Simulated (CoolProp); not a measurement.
The fluid at 178.55 K and 0.0389 MPa is compressed adiabatically to 0.151 MPa with isentropic efficiency 0.7. The same conditions are run with several fluids, on thermodynamics alone (safety and materials aside).

Values from CoolProp's reference Helmholtz-energy equation of state of each fluid (CHF3 (R23): Penoncello 2003; methane: Setzmann 1991; ethane: Bücker 2006; normal hydrogen: Leachman 2009; dry air: Lemmon 2000). Blends and air are pseudo-pure fits.

Question: Rank CHF3 (R23), methane, ethane, normal hydrogen, dry air by work (kJ/kg), highest first.

Answer: normal hydrogen (1770), methane (212), dry air (121), ethane (108), CHF3 (R23) (46.1)

| fluid | final temperature (K) | final density (kg/m³) |
|---|---|---|
| CHF3 (R23) | 253.9 | 5.11 |
| methane | 279.1 | 1.05 |
| ethane | 253.8 | 2.19 |
| normal hydrogen | 305.5 | 0.120 |
| dry air | 299.5 | 1.76 |
